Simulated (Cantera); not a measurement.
Premixed flame

A freely propagating, adiabatic, planar premixed flame of 8.87 % C₂H₄, 19.0 % O₂, 72.2 % N₂, equivalence ratio 1.4, unburnt at 300 K and 1.18 atm; mixture-averaged transport, grid criteria slope 0.08 and curve 0.16, no radiation.

Model: GRI-Mech 3.0 (53 species, 325 reactions), integrated in Cantera. GRI-Mech 3.0 was tuned for natural gas; its chemistry of ethylene as a main component is partial and can be far from experiment. Burning velocities carry a grid error of a few per cent, more on coarse grids.

```
z (mm)   T (K)  u (m/s)    x C₂H₄      x O₂     x H₂O       x H    x H₂O₂      x CO
-------  -----  -------  --------  --------  --------  --------  --------  --------
-0.626     300    0.794    0.0886     0.190   2.62e-6     <1e-8   1.68e-8   8.80e-7
-0.417     300    0.796    0.0885     0.189   2.05e-5     <1e-8   1.41e-7   7.38e-6
-0.313     302    0.802    0.0883     0.189  0.000166     <1e-8   1.28e-6   6.69e-5
-0.209     322    0.862    0.0875     0.187   0.00177     <1e-8   1.48e-5  0.000828
-0.104     663     1.82    0.0748     0.160    0.0258   1.39e-5  0.000140    0.0177
-0.0522   1118     3.13    0.0505     0.118    0.0562  0.000535  0.000148    0.0479
0         1546     4.43    0.0217    0.0727    0.0861   0.00247   2.52e-5    0.0847
0.0522    1830     5.31   0.00501    0.0392     0.106   0.00534   1.17e-6     0.110
0.104     1982     5.77  0.000627    0.0197     0.117   0.00819   3.25e-7     0.119
0.209     2075     6.03   3.28e-6   0.00537     0.121    0.0116   1.01e-7     0.115
0.417     2106     6.08     <1e-8   0.00157     0.119    0.0123   7.05e-8     0.105
0.835     2131     6.14     <1e-8   0.00101     0.118    0.0108   5.49e-8     0.103
1.67      2161     6.21     <1e-8  0.000654     0.120   0.00843   3.96e-8     0.103
```
x: mole fraction of selected species; z is measured from the peak of heat release.

```
Property                      Value
------------------------  ---------
laminar burning velocity  79.4 cm/s
thermal thickness          0.209 mm
peak x(H)                    0.0124
peak x(H₂O₂)               0.000162
peak x(CO)                    0.120
grid points                     153
```
